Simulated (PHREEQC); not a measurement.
Part of a PHREEQC output (ion-association model, phreeqc.dat) (species under 1e-09 mol/kgw left out):

```
Initial solution 1.

-----------------------------Solution composition------------------------------

	Elements           Molality       Moles

	C(4)              2.118e-01   2.118e-01
	Cl                2.100e-04   2.100e-04
	Li                2.100e-04   2.100e-04
	Na                4.218e-01   4.218e-01

----------------------------Description of solution----------------------------

                                       pH  =  11.676      Charge balance
                                       pe  =   4.000
    Specific Conductance (µS/cm,   7°C)  = 14972
                        Density (g/cm³)  =   1.02364
                               Volume (L)  =   0.99883
                        Activity of water  =   0.991
                 Ionic strength (mol/kgw)  =   4.759e-01
                       Mass of water (kg)  =   1.000e+00
                 Total alkalinity (eq/kg)  =   4.218e-01
                       Total CO2 (mol/kg)  =   2.118e-01
                       Temperature (°C)  =   7.30
                  Electrical balance (eq)  =  -1.015e-11
 Percent error, 100*(Cat-|An|)/(Cat+|An|)  =  -0.00
                               Iterations  =  10
                                  Total H  = 1.110176e+02
                                  Total O  = 5.614330e+01

----------------------------Distribution of species----------------------------

                                               Log       Log       Log    mole V
   Species          Molality    Activity  Molality  Activity     Gamma  cm³/mol

   OH-             1.683e-03   1.083e-03    -2.774    -2.965    -0.191     -4.22
   H2O             5.551e+01   9.905e-01     1.744    -0.004     0.000     18.02
C(4)          2.118e-01
   CO3-2           1.312e-01   3.161e-02    -0.882    -1.500    -0.618     -5.14
   NaCO3-          7.708e-02   5.693e-02    -1.113    -1.245    -0.132     -1.01
   HCO3-           3.172e-03   2.222e-03    -2.499    -2.653    -0.155     24.67
   NaHCO3          3.112e-04   3.473e-04    -3.507    -3.459     0.048      1.80
   CO2             1.313e-08   1.465e-08    -7.882    -7.834     0.048     33.51
Cl            2.100e-04
   Cl-             2.100e-04   1.386e-04    -3.678    -3.858    -0.180     17.72
Li            2.100e-04
   Li+             2.100e-04   1.502e-04    -3.678    -3.823    -0.146     -0.32
Na            4.218e-01
   Na+             3.444e-01   2.498e-01    -0.463    -0.602    -0.139     -1.75
   NaCO3-          7.708e-02   5.693e-02    -1.113    -1.245    -0.132     -1.01
   NaHCO3          3.112e-04   3.473e-04    -3.507    -3.459     0.048      1.80

------------------------------Saturation indices-------------------------------

  Phase               SI** log IAP   log K(280 K,   1 atm)

  CO2(g)           -6.61     -7.83   -1.23  CO2
  H2(g)           -31.38    -34.42   -3.04  H2
  H2O(g)           -1.99     -0.00    1.99  H2O
  Halite           -6.02     -4.46    1.55  NaCl
  O2(g)           -26.88    -29.62   -2.74  O2

**For a gas, SI = log10(fugacity). Fugacity = pressure * phi / 1 atm.
  For ideal gases, phi = 1.
```

**Question.** What share of the Na does its main species hold, and what mean charge does dissolved Na carry?

**Answer.** Na+ holds 82 % of the Na; over all its species the charge per Na is 0.63.

Precipitation was switched off in this run. Species that the database lacks are ignored. Constants without temperature data keep their 25 °C values here. Rows of some solids may be left out of the saturation table. The pe isn't typed and stays at its default of 4, so the indices of metals, sulfur and redox gases mean little. Solids whose constants lack an enthalpy keep their 25 °C log K in the table.
